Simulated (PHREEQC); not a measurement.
## Hard or scaling water (model solution)

Solution (25 °C): 0.006 mol/kgw CaCl2 and 0.042 mol/kgw Na2HPO4. Closed to the air; pH follows from the charge balance.

Equilibrium calculation in PHREEQC: ion-association model, wateq4f.dat.

Question: Give the saturation index SI = log(IAP/K) of Hydroxyapatite (Ca5(PO4)3OH), Halite (NaCl), before anything precipitates. Which could form?

Answer: Hydroxyapatite +13.91; Halite -4.83. Supersaturated: Hydroxyapatite. (pH 8.21.)

H3PO4, which wateq4f.dat lacks, is added to it with the constant of phreeqc.dat.

A positive SI says that a solid can form, not how fast.
